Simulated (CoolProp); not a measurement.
A single-stage vapour-compression cycle with the fluid: evaporating at 315.15 K (dew point), condensing at 356.15 K (bubble point), superheat 10 K, subcooling 0 K, compressor efficiency 0.8, no pressure losses. The same conditions are run with several fluids, on thermodynamics alone (safety and materials aside).

The numbers come from the reference Helmholtz-energy equation of state of each fluid (tetrahydrofuran: Fiedler 2023; 1-butene: Lemmon 2005; isopentane: Lemmon 2006; R227EA: Lemmon 2016; propane: Lemmon 2009; R245fa: Akasaka 2015) in CoolProp.

| fluid | cooling COP | pressure ratio | discharge temperature (K) | refrigerating effect (kJ/kg) | volumetric capacity (kJ/m³) |
|---|---|---|---|---|---|
| tetrahydrofuran | (withheld) | 3.93 | 379.5 | 369 | 434 |
| 1-butene | 4.88 | (withheld) | 367.2 | (withheld) | (withheld) |
| isopentane | 5.01 | 3.05 | (withheld) | 248 | 1130 |
| R227EA | (withheld) | 2.67 | 360.4 | 55.1 | (withheld) |
| propane | 3.79 | 2.31 | 372.6 | 187 | 5520 |
| R245fa | 4.91 | 3.18 | 363.0 | 132 | (withheld) |

Some entries are withheld; supply them.


- tetrahydrofuran, cooling COP: 5.51
- 1-butene, pressure ratio: 2.64
- 1-butene, refrigerating effect (kJ/kg): 254
- 1-butene, volumetric capacity (kJ/m³): 2850
- isopentane, discharge temperature (K): 357.8
- R227EA, cooling COP: 3.67
- R227EA, volumetric capacity (kJ/m³): 3090
- R245fa, volumetric capacity (kJ/m³): 1890
